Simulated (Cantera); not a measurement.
A perfectly stirred reactor is fed with 0.785 % C2H4, 4.63 % O2, 94.6 % N2, at 1.01 bar; it is held at 923 K, and followed from long to short residence time.

Model: GRI-Mech 3.0 (53 species, 325 reactions), integrated in Cantera. GRI-Mech 3.0 was tuned for natural gas; its chemistry of ethylene as a main component is partial and can be far from experiment. The temperature is held fixed by assumption; the heat of reaction is taken as removed at once.

**Question.** Predict: x(C2H4) at τ = 1.80 s; x(O2) at τ = 1.80 s; x(C2H6) at τ = 1.80 s; x(H) at τ = 1.80 s; x(C2H4) at τ = 15.0 ms; x(O2) at τ = 15.0 ms; x(C2H6) at τ = 15.0 ms; x(H) at τ = 15.0 ms.

**Answer.** 
```json
{
 "x(C2H4) at τ = 1.80 s": "0.000892",
 "x(O2) at τ = 1.80 s": "0.0288",
 "x(C2H6) at τ = 1.80 s": "3.74e-7",
 "x(H) at τ = 1.80 s": "9.83e-8",
 "x(C2H4) at τ = 15.0 ms": "0.00769",
 "x(O2) at τ = 15.0 ms": "0.0461",
 "x(C2H6) at τ = 15.0 ms": "1.32e-7",
 "x(H) at τ = 15.0 ms": "3.55e-8"
}
```
